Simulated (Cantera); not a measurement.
A Cantera script and what it prints.

```python
import numpy as np
import cantera as ct

gas_names = [...]  # 93 gases of nasa_gas.yaml made of C, H, N, Ti
cond_names = """
    C(gr) C6H6(L) C7H8(L) C8H18(L),n-octa Ti(a) Ti(b) Ti(L) TiC(s) TiC(L) TiN(s) TiN(L)
""".split()


# ... load() reads the species with a 1 bar reference pressure and builds the phases ...
atoms = {
    'Ti': {'Ti': 1},
    'C3H8': {'C': 3, 'H': 8},
    'N2': {'N': 2},
}
top_T = {'C(gr)': 4500}  # K; cautious upper limits of use, not melting points


# ... equilibrate(T, P, feed) seeds the gas with the atoms and calls Mixture.equilibrate('TP', solver="vcs", rtol=1e-11, max_steps=5000) ...
results = []
feed = {'Ti': 1, 'C3H8': 1.1, 'N2': 19}  # mol
P = 13332.2  # Pa
for T in [1225, 1275, 1325, 1375, 1425, 1475, 1525, 1575, 1625, 1675, 1725, 1775]:
    mix = equilibrate(T, P, feed)
    results.append((T, P, feed, dict(zip(mix.species_names, mix.species_moles))))

top = {s: max(r[3][s] / sum(r[3][g] for g in gas_names) for r in results) for s in gas_names}
cols = sorted((s for s in top if top[s] > 1e-05), key=lambda s: -top[s])[:6]
seen = [c for c in cond_names if any(r[3].get(c, 0) > 1e-12 for r in results)]
print("log10 of partial pressures in bar; condensed amounts in mol")
print(f"{'T/K':>10s}" + "".join(f"{s[:9]:>10s}" for s in cols + seen))
for T, P, feed, n in results:
    ng = sum(n[g] for g in gas_names)
    print(f"{T:10.4g}" + "".join(f"{np.log10(max(n[s] / ng * P / 1e5, 1e-99)):10.3f}" for s in cols)
          + "".join(f"{n.get(c, 0):10.4g}" for c in seen))
```

Output:

```
log10 of partial pressures in bar; condensed amounts in mol
       T/K        N2        H2       HCN         H       HNC       CH4     C(gr)    TiC(s)    TiN(s)
      1225    -0.968    -1.592    -5.290    -7.302    -7.537    -5.065     3.298         0         1
      1275    -0.968    -1.592    -5.068    -6.928    -7.214    -5.216     3.297         0         1
      1325    -0.968    -1.592    -4.863    -6.582    -6.915    -5.357     3.297         0         1
      1375    -0.968    -1.592    -4.674    -6.261    -6.639    -5.487     3.296         0         1
      1425    -0.968    -1.592    -4.498    -5.962    -6.382    -5.608     3.294         0         1
      1475    -0.968    -1.592    -4.334    -5.683    -6.142    -5.721     3.292         0         1
      1525    -0.968    -1.592    -4.181    -5.422    -5.919    -5.826     3.288         0         1
      1575    -0.968    -1.592    -4.037    -5.178    -5.709    -5.925     3.284         0         1
      1625    -0.968    -1.593    -3.903    -4.948    -5.513    -6.018     3.278         0         1
      1675    -0.968    -1.593    -3.777    -4.732    -5.329    -6.105      3.27         0         1
      1725    -0.966    -1.603    -3.662    -4.533    -5.159    -6.207      2.26         1         0
      1775    -0.966    -1.604    -3.551    -4.340    -4.996    -6.285     2.247         1         0
```

Equilibrium computed with Cantera from the NASA thermochemical tables; the gas is ideal and each condensed phase is pure. TiN, TiC: taken at fixed stoichiometry. Condensed phases not in the tables: solid solutions among these carbides, nitrides and lower oxides.
